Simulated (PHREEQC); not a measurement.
Solution (34 °C): 150 mmol/kgw HCl and 150 mmol/kgw MnSO4. Closed to the air; pH follows from the charge balance.

All values are PHREEQC results (ion-association model, wateq4f.dat), not measurements.

Each row changes one thing in this solution. No solid was allowed to form.

| case | pH | ionic strength (mol/kgw) | Cl- (mol/kgw) | HSO4- (mol/kgw) | MnSO4 (mol/kgw) | SO4-2 (mol/kgw) |
|---|---|---|---|---|---|---|
| as made | 1.25 | 0.419 | 0.136 | 0.0767 | 0.0376 | 0.0357 |
| 0.0076 mol/kgw NaAsO2 added | 1.28 | 0.420 | 0.136 | 0.0740 | 0.0386 | 0.0371 |
| HCl from 0.15 to 0.75 mol/kgw | 0.34 | 0.946 | 0.689 | 0.135 | 0.00486 | 0.0100 |
| HCl from 0.15 to 0.135 mol/kgw | 1.31 | 0.406 | 0.122 | 0.0715 | 0.0404 | 0.0381 |

The ionic strength passes 0.7 mol/kgw, the rough limit of the ion-association models, in HCl from 0.15 to 0.75 mol/kgw.
